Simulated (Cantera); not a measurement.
Standard-state values (1 bar) from the NASA 1993 polynomials, evaluated with Cantera. Values are per mole of reaction as written; species without (g) are pure solids or liquids, kept so even where they would boil at 1 bar.

H₂(g) + ZrO₂(g) → Zr + H₂O₂(g), with ΔH° = 149.9 kJ and ΔS° = -131.1 J/K at 300 K.

Q: How far is the shortcut ΔG° ≈ ΔH°(300 K) − T·ΔS°(300 K) from the full temperature-dependent value at 1650, 1850, 2050, 2250, 2450, 2650, 2850 K?

A: 
```json
[
 {"T (K)": "1650", "shortcut (kJ)": "366.1", "full (kJ)": "366.8", "difference (kJ)": "-0.7", "difference in log10 K": "0.02", "condensed phases": "Zr(β)"},
 {"T (K)": "1850", "shortcut (kJ)": "392.4", "full (kJ)": "391.9", "difference (kJ)": "0.4", "difference in log10 K": "-0.01", "condensed phases": "Zr(β)"},
 {"T (K)": "2050", "shortcut (kJ)": "418.6", "full (kJ)": "416.7", "difference (kJ)": "1.9", "difference in log10 K": "-0.05", "condensed phases": "Zr(β)"},
 {"T (K)": "2250", "shortcut (kJ)": "444.8", "full (kJ)": "439.8", "difference (kJ)": "4.9", "difference in log10 K": "-0.11", "condensed phases": "Zr(l)"},
 {"T (K)": "2450", "shortcut (kJ)": "471.0", "full (kJ)": "461.8", "difference (kJ)": "9.2", "difference in log10 K": "-0.20", "condensed phases": "Zr(l)"},
 {"T (K)": "2650", "shortcut (kJ)": "497.2", "full (kJ)": "483.4", "difference (kJ)": "13.8", "difference in log10 K": "-0.27", "condensed phases": "Zr(l)"},
 {"T (K)": "2850", "shortcut (kJ)": "523.4", "full (kJ)": "504.7", "difference (kJ)": "18.8", "difference in log10 K": "-0.34", "condensed phases": "Zr(l)"}
]
```
The shortcut ignores heat capacities and the phase changes listed.
